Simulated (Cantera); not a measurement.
Cantera run, input and output.

```python
import numpy as np
import cantera as ct

gas = ct.Solution("gri30.yaml")
gas.TPX = 500, 430000, {'C2H6': 1, 'O2': 8.54, 'N2': 32.1}
inlet = ct.Reservoir(gas, clone=True)
gas.equilibrate("HP")  # start burning
reactor = ct.IdealGasConstPressureReactor(gas, energy="on", clone=False)
exhaust = ct.Reservoir(gas, clone=True)
tau = [0.034, 0.019, 0.01, 0.0058, 0.0032, 0.0018, 0.001, 0.00056, 0.00031, 0.00017, 9.6e-05, 5.3e-05, 3e-05][0]
for a, b in ((inlet, reactor), (reactor, exhaust)):
    ct.MassFlowController(a, b, mdot=lambda t: reactor.mass / tau)
net = ct.ReactorNet([reactor])
show = ['C2H6', 'O2', 'NO2', 'HCN', 'CO', 'NO', 'HO2']

rows = []
print(f"{'tau/s':>10s}{'T/K':>9s}" + "".join(f"{s:>11s}" for s in show))
for tau in [0.034, 0.019, 0.01, 0.0058, 0.0032, 0.0018, 0.001, 0.00056, 0.00031, 0.00017, 9.6e-05, 5.3e-05, 3e-05]:
    net.initial_time = 0.0
    net.advance(30 * tau)
    before = gas.X
    net.advance(40 * tau)
    drift = np.max(np.abs(gas.X - before) / (gas.X + 1e-9))
    rows.append([gas.T, *gas[show].X, drift])
    print(f"{tau:10.3e}{gas.T:9.1f}" + "".join(f"{x:11.3e}" for x in gas[show].X))
```

It prints:

```
     tau/s      T/K       C2H6         O2        NO2        HCN         CO         NO        HO2
 3.400e-02   1479.2  6.501e-06  1.199e-01  7.504e-08  1.034e-09  5.587e-04  1.591e-06  7.328e-06
 1.900e-02   1475.9  9.940e-06  1.201e-01  7.162e-08  1.227e-09  8.620e-04  1.402e-06  1.101e-05
 1.000e-02   1470.2  1.618e-05  1.204e-01  6.030e-08  1.345e-09  1.415e-03  1.099e-06  1.742e-05
 5.800e-03   1462.1  2.530e-05  1.209e-01  4.686e-08  1.339e-09  2.214e-03  7.983e-07  2.615e-05
 3.200e-03   1445.6  4.520e-05  1.219e-01  3.106e-08  1.203e-09  3.866e-03  4.594e-07  4.308e-05
 1.800e-03    500.0  2.402e-02  2.051e-01 -1.642e-21 -1.521e-23 -1.505e-16 -1.673e-25 -1.048e-19
 1.000e-03    500.0  2.402e-02  2.051e-01 -6.944e-25 -6.433e-27 -6.362e-20 -7.075e-29 -4.429e-23
 5.600e-04    500.0  2.402e-02  2.051e-01 -4.386e-26 -4.064e-28 -4.019e-21 -4.469e-30 -2.798e-24
 3.100e-04    500.0  2.402e-02  2.051e-01 -2.771e-27 -2.567e-29 -2.539e-22 -2.823e-31 -1.767e-25
 1.700e-04    500.0  2.402e-02  2.051e-01 -1.750e-28 -1.621e-30 -1.604e-23 -1.783e-32 -1.116e-26
 9.600e-05    500.0  2.402e-02  2.051e-01 -1.106e-29 -1.024e-31 -1.013e-24 -1.126e-33 -7.046e-28
 5.300e-05    500.0  2.402e-02  2.051e-01 -6.983e-31 -6.469e-33 -6.398e-26 -7.115e-35 -4.438e-29
 3.000e-05    500.0  2.402e-02  2.051e-01 -4.411e-32 -4.086e-34 -4.042e-27 -4.494e-36 -2.762e-30
```

Cantera simulation using GRI-Mech 3.0 (53 species, 325 reactions); the numbers are that mechanism's predictions, not measurements.
